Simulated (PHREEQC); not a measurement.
PHREEQC input (ion-association model, phreeqc.dat):

```
SOLUTION 1
  temp 60
  units mol/kgw
  pH 7 charge
  F 0.0386
  Si 0.0011
  N(5) 0.17
END
```

Output (species under 1e-12 mol/kgw left out):

```
Initial solution 1.

-----------------------------Solution composition------------------------------

	Elements           Molality       Moles

	F                 3.860e-02   3.860e-02
	N(5)              1.700e-01   1.700e-01
	Si                1.100e-03   1.100e-03

----------------------------Description of solution----------------------------

                                       pH  =   0.865      Charge balance
                                       pe  =   4.000
    Specific Conductance (µS/cm,  60°C)  = 108801
                        Density (g/cm³)  =   0.98875
                               Volume (L)  =   1.02303
                        Activity of water  =   0.994
                 Ionic strength (mol/kgw)  =   1.733e-01
                       Mass of water (kg)  =   1.000e+00
                 Total alkalinity (eq/kg)  =  -2.086e-01
                       Temperature (°C)  =  60.00
                  Electrical balance (eq)  =  -5.953e-13
 Percent error, 100*(Cat-|An|)/(Cat+|An|)  =  -0.00
                               Iterations  =  10
                                  Total H  = 1.112169e+02
                                  Total O  = 5.601634e+01

----------------------------Distribution of species----------------------------

                                               Log       Log       Log    mole V
   Species          Molality    Activity  Molality  Activity     Gamma  cm³/mol

   H+              1.723e-01   1.366e-01    -0.764    -0.865    -0.101      0.00
   H2O             5.551e+01   9.936e-01     1.744    -0.003     0.000     18.32
F             3.860e-02
   HF              3.203e-02   3.333e-02    -1.494    -1.477     0.017     13.56
   SiF6-2          1.070e-03   3.115e-04    -2.971    -3.507    -0.536     44.92
   F-              1.183e-04   8.319e-05    -3.927    -4.080    -0.153     -1.29
   HF2-            1.652e-05   1.219e-05    -4.782    -4.914    -0.132     23.11
N(5)          1.700e-01
   NO3-            1.700e-01   1.175e-01    -0.770    -0.930    -0.160     32.02
Si            1.100e-03
   SiF6-2          1.070e-03   3.115e-04    -2.971    -3.507    -0.536     44.92
   H4SiO4          2.987e-05   3.108e-05    -4.525    -4.507     0.017     50.07

------------------------------Saturation indices-------------------------------

  Phase               SI** log IAP   log K(333 K,   1 atm)

  Chalcedony       -1.31     -4.50   -3.19  SiO2
  H2(g)            -9.88    -13.01   -3.14  H2
  H2O(g)           -0.71     -0.00    0.71  H2O
  O2(g)           -53.18    -56.25   -3.06  O2
  Quartz           -0.98     -4.50   -3.52  SiO2
  SiO2(a)          -2.05     -4.50   -2.45  SiO2

**For a gas, SI = log10(fugacity). Fugacity = pressure * phi / 1 atm.
  For ideal gases, phi = 1.
```

Precipitation was switched off in this run. Away from 25 °C the constants follow the database's enthalpies or fits; those with neither stay at their 25 °C values. SiF6-2 is the database's only silicon fluoride. Rows of some solids may be left out of the saturation table. The pe isn't typed and stays at its default of 4, so the indices of metals, sulfur and redox gases mean little. Solids whose constants lack an enthalpy keep their 25 °C log K in the table.
